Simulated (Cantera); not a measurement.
Reactions in the system B-Cl-H-N

Source: NASA polynomial tables (part measured, part estimated), evaluated in Cantera. Values are per mole of reaction as written; species without (g) are pure solids or liquids, kept so even where they would boil at 1 bar.

6 HCl(g) + N2(g) + 2 B = 2 NH3(g) + 2 BCl3(g)

```json
[
 {"T (K)": "300", "ΔH° (kJ)": "-344.0", "ΔS° (J/K)": "-359.0", "ΔG° (kJ)": "-236.3", "log10 K": "41.14"},
 {"T (K)": "500", "ΔH° (kJ)": "-348.3", "ΔS° (J/K)": "-370.5", "ΔG° (kJ)": "-163.1", "log10 K": "17.04"},
 {"T (K)": "525", "ΔH° (kJ)": "-348.7", "ΔS° (J/K)": "-371.1", "ΔG° (kJ)": "-153.8", "log10 K": "15.31"},
 {"T (K)": "550", "ΔH° (kJ)": "-349.0", "ΔS° (J/K)": "-371.7", "ΔG° (kJ)": "-144.5", "log10 K": "13.73"},
 {"T (K)": "575", "ΔH° (kJ)": "-349.2", "ΔS° (J/K)": "-372.1", "ΔG° (kJ)": "-135.3", "log10 K": "12.29"},
 {"T (K)": "600", "ΔH° (kJ)": "-349.4", "ΔS° (J/K)": "-372.5", "ΔG° (kJ)": "-125.9", "log10 K": "10.96"},
 {"T (K)": "625", "ΔH° (kJ)": "-349.6", "ΔS° (J/K)": "-372.8", "ΔG° (kJ)": "-116.6", "log10 K": "9.75"},
 {"T (K)": "650", "ΔH° (kJ)": "-349.8", "ΔS° (J/K)": "-373.1", "ΔG° (kJ)": "-107.3", "log10 K": "8.62"},
 {"T (K)": "675", "ΔH° (kJ)": "-350.0", "ΔS° (J/K)": "-373.3", "ΔG° (kJ)": "-98.0", "log10 K": "7.58"},
 {"T (K)": "700", "ΔH° (kJ)": "-350.1", "ΔS° (J/K)": "-373.5", "ΔG° (kJ)": "-88.6", "log10 K": "6.61"},
 {"T (K)": "725", "ΔH° (kJ)": "-350.2", "ΔS° (J/K)": "-373.7", "ΔG° (kJ)": "-79.3", "log10 K": "5.71"},
 {"T (K)": "750", "ΔH° (kJ)": "-350.3", "ΔS° (J/K)": "-373.8", "ΔG° (kJ)": "-70.0", "log10 K": "4.87"}
]
```

NH4Cl + BCl3(g) = BN + 4 HCl(g)

```
T (K)  ΔH° (kJ)  ΔS° (J/K)  ΔG° (kJ)  log10 K
-----  --------  ---------  --------  -------
300        97.3      377.2     -15.8     2.75
500        88.9      357.1     -89.7     9.37
525        88.5      356.4     -98.6     9.81
550        88.0      355.6    -107.5    10.21
575        87.5      354.7    -116.4    10.57
600        87.0      353.7    -125.2    10.90
625        86.4      352.7    -134.1    11.21
650        85.7      351.7    -142.9    11.48
675        85.0      350.6    -151.7    11.74
700        84.2      349.5    -160.4    11.97
725        83.4      348.4    -169.1    12.19
750        82.6      347.2    -177.8    12.39
```
